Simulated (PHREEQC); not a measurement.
PHREEQC input (ion-association model, phreeqc.dat):

```
SOLUTION 1
  temp 20
  units mmol/kgw
  pH 7 charge
  F 16
  C(4) 19
  N(-3) 38
END
```

Output (species under 1e-10 mol/kgw left out):

```
Initial solution 1.

-----------------------------Solution composition------------------------------

	Elements           Molality       Moles

	C(4)              1.900e-02   1.900e-02
	F                 1.600e-02   1.600e-02
	N(-3)             3.800e-02   3.800e-02

----------------------------Description of solution----------------------------

                                       pH  =   8.393      Charge balance
                                       pe  =   4.000
    Specific Conductance (µS/cm,  20°C)  = 3431
                        Density (g/cm³)  =   0.99921
                               Volume (L)  =   1.00294
                        Activity of water  =   0.999
                 Ionic strength (mol/kgw)  =   3.548e-02
                       Mass of water (kg)  =   1.000e+00
                 Total alkalinity (eq/kg)  =   2.200e-02
                       Total CO2 (mol/kg)  =   1.900e-02
                       Temperature (°C)  =  20.00
                  Electrical balance (eq)  =  -8.435e-11
 Percent error, 100*(Cat-|An|)/(Cat+|An|)  =  -0.00
                               Iterations  =   5
                                  Total H  = 1.111801e+02
                                  Total O  = 5.556307e+01

----------------------------Distribution of species----------------------------

                                               Log       Log       Log    mole V
   Species          Molality    Activity  Molality  Activity     Gamma  cm³/mol

   OH-             2.023e-06   1.689e-06    -5.694    -5.772    -0.078     -4.15
   H+              4.661e-09   4.048e-09    -8.332    -8.393    -0.061      0.00
   H2O             5.551e+01   9.988e-01     1.744    -0.001     0.000     18.05
C(4)          1.900e-02
   HCO3-           1.853e-02   1.572e-02    -1.732    -1.804    -0.071     24.50
   CO3-2           3.158e-04   1.636e-04    -3.501    -3.786    -0.286     -5.15
   CO2             1.523e-04   1.535e-04    -3.817    -3.814     0.004     34.19
   (CO2)2          3.620e-10   3.649e-10    -9.441    -9.438     0.004     68.37
F             1.600e-02
   F-              1.600e-02   1.336e-02    -1.796    -1.874    -0.078     -1.24
   HF              7.359e-08   7.419e-08    -7.133    -7.130     0.004     12.26
   HF2-            4.332e-09   3.647e-09    -8.363    -8.438    -0.075     21.95
N(-3)         3.800e-02
   NH4+            3.517e-02   2.908e-02    -1.454    -1.536    -0.083     17.91
   NH3             2.834e-03   2.858e-03    -2.548    -2.544     0.004     24.19

------------------------------Saturation indices-------------------------------

  Phase               SI** log IAP   log K(293 K,   1 atm)

  CO2(g)           -2.41     -3.81   -1.41  CO2
  H2(g)           -24.83    -27.91   -3.09  H2
  H2O(g)           -1.63     -0.00    1.63  H2O
  NH3(g)           -4.45     -2.54    1.90  NH3
  O2(g)           -35.34    -38.20   -2.85  O2

**For a gas, SI = log10(fugacity). Fugacity = pressure * phi / 1 atm.
  For ideal gases, phi = 1.
```

This is a speciation only: nothing precipitates in the calculation. Carbamate, which ammonia and carbonate form, is missing from the database. Rows of some solids may be left out of the saturation table. The pe isn't typed and stays at its default of 4, so the indices of metals, sulfur and redox gases mean little.
